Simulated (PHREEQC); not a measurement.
Predominance of As at 25 °C: total As 4e-05 mol/kgw, Br 0.0043, in an inert sodium salt; pH is set by adding NaOH or an inert acid, and the ionic strength runs from 0.023 to 0.16 mol/kgw over the map. No CO2 enters from the air. The second axis is pe, inside the stability field of water, with full redox equilibrium. The run lets Arsenolite, As_native precipitate or redissolve, and no other solid.  Each point names the form that holds most of the As.

The numbers come from PHREEQC with the ion-association model, wateq4f.dat.

At pe = 15.5, how does the predominant form change with pH (grid from 1 to 4, step 1)?

H3AsO4 (aq) at pH 1 to 2; H2AsO4- at pH 3 to 4.

At pe = 2, how does the predominant form change with pH (grid from 1 to 13, step 1)?

H3AsO3 (aq) at pH 1 to 5; H2AsO4- at pH 6; HAsO4-2 at pH 7 to 11; AsO4-3 at pH 12 to 13.

Phases and species missing from the database can't appear, and slow reactions may keep a real system off this map.  Bromine and chlorine redox is not in the database.
